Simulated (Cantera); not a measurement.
A closed system holds: 1 mol Si, 3 mol HBr, held at 0.900 Torr.

These are equilibrium values from Cantera (NASA tables, ideal gas, pure condensed phases), not measurements of a reactor. Candidate condensed phases: Br₂, Si; 19 gas species. The tables' values for SiBr₃ are old estimates; treat these amounts as uncertain. The numbers say what is thermodynamically allowed, not how fast it happens.

x: gas mole fraction; n: condensed amount in mol.

```
T (°C)   x H₂  x SiBr₄   x SiBr₂     x HBr   x SiBr₃  n Si(s)
------  -----  -------  --------  --------  --------  -------
177     0.666    0.332  5.02e-12   8.59e-6  7.38e-10    0.248
277     0.665    0.331   9.01e-9  0.000216   1.49e-7    0.248
377     0.664    0.330       ___       ___   5.76e-6    0.248
477     0.658    0.326   6.75e-5   0.00991   8.29e-5    0.252
577     0.642    0.317       ___       ___  0.000622    0.264
677     0.606    0.293    0.0106    0.0826   0.00290    0.280
777     0.538    0.231    0.0577     0.159   0.00884    0.268
877     0.447    0.119     0.183     0.233    0.0155    0.150
977     0.383   0.0303     0.301     0.269    0.0131        0
```

Complete the blanks.


- 577, x SiBr₂: 0.00117
- 577, x HBr: 0.0331
- 377, x SiBr₂: 1.57e-6
- 377, x HBr: 0.00198
